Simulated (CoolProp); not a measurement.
A single-stage vapour-compression cycle with the fluid: evaporating at 300.15 K (dew point), condensing at 365.15 K (bubble point), superheat 0 K, subcooling 8 K, compressor efficiency 0.7, no pressure losses. The same conditions are run with several fluids, on thermodynamics alone (safety and materials aside).

Values from CoolProp's reference Helmholtz-energy equation of state of each fluid (n-perfluoropentane: Gao 2022; R142b: Lemmon 2006; fluoroethane (R161): Wu 2012; acetone: Lemmon 2006; R236FA: Pan 2012; trans-2-butene: Lemmon 2005).

| fluid | cooling COP | pressure ratio | discharge temperature (K) | refrigerating effect (kJ/kg) | volumetric capacity (kJ/m³) |
|---|---|---|---|---|---|
| n-perfluoropentane | 1.51 | 6.88 | 365.1 | 27.9 | … |
| R142b | 2.34 | 4.93 | 377.4 | 120 | 1920 |
| fluoroethane (R161) | 2.10 | 4.24 | 395.7 | 191 | 4330 |
| acetone | 2.79 | … | 406.3 | … | 324 |
| R236FA | 2.01 | 5.62 | 365.1 | 68.6 | … |
| trans-2-butene | 2.43 | 5.15 | 373.4 | … | 1430 |

Q: What belongs in the gaps?

A: 
- n-perfluoropentane, volumetric capacity (kJ/m³): 316
- acetone, pressure ratio: 9.01
- acetone, refrigerating effect (kJ/kg): 405
- R236FA, volumetric capacity (kJ/m³): 1350
- trans-2-butene, refrigerating effect (kJ/kg): 236

The compression ends wet for: n-perfluoropentane; R236FA.
